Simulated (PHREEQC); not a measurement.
PHREEQC input (ion-association model, wateq4f.dat):

```
SOLUTION 1
  temp 25
  units mmol/kgw
  pH 7 charge
  S(-2) 2
  Na 2.7
END
```

Output:

```
Initial solution 1.

-----------------------------Solution composition------------------------------

	Elements           Molality       Moles

	Na                2.700e-03   2.700e-03
	S(-2)             2.000e-03   2.000e-03

----------------------------Description of solution----------------------------

                                       pH  =  10.808      Charge balance
                                       pe  =   4.000
                        Activity of water  =   1.000
                 Ionic strength (mol/kgw)  =   2.718e-03
                       Mass of water (kg)  =   1.000e+00
                 Total alkalinity (eq/kg)  =   2.700e-03
                       Temperature (°C)  =  25.00
                  Electrical balance (eq)  =  -1.364e-11
 Percent error, 100*(Cat-|An|)/(Cat+|An|)  =  -0.00
                               Iterations  =   6
                                  Total H  = 1.110151e+02
                                  Total O  = 5.550690e+01

----------------------------Distribution of species----------------------------

                                               Log       Log       Log    mole V
   Species          Molality    Activity  Molality  Activity     Gamma  cm³/mol

   OH-             6.820e-04   6.438e-04    -3.166    -3.191    -0.025     (0)
   H+              1.640e-11   1.555e-11   -10.785   -10.808    -0.023      0.00
   H2O             5.551e+01   9.999e-01     1.744    -0.000     0.000     18.07
H(0)          3.421e-33
   H2              1.711e-33   1.712e-33   -32.767   -32.767     0.000     (0)
Na            2.700e-03
   Na+             2.700e-03   2.551e-03    -2.569    -2.593    -0.025     (0)
O(0)          2.844e-27
   O2              1.422e-27   1.423e-27   -26.847   -26.847     0.000     (0)
S(-2)         2.000e-03
   HS-             1.982e-03   1.870e-03    -2.703    -2.728    -0.025     (0)
   S-2             1.820e-05   1.453e-05    -4.740    -4.838    -0.098     (0)
   H2S             2.541e-07   2.543e-07    -6.595    -6.595     0.000     (0)

------------------------------Saturation indices-------------------------------

  Phase               SI** log IAP   log K(298 K,   1 atm)

  H2(g)           -29.62    -32.77   -3.15  H2
  H2O(g)           -1.51     -0.00    1.51  H2O
  H2S(g)           -5.60     -6.59   -1.00  H2S
  O2(g)           -23.95    -26.85   -2.89  O2
  Sulfur           18.19      3.16  -15.03  S

**For a gas, SI = log10(fugacity). Fugacity = pressure * phi / 1 atm.
  For ideal gases, phi = 1.
```

No solid was allowed to form. The polysulfide entries of wateq4f.dat were taken out for this run. Rows of some solids may be left out of the saturation table. The pe isn't typed and stays at its default of 4, so the indices of metals, sulfur and redox gases mean little.
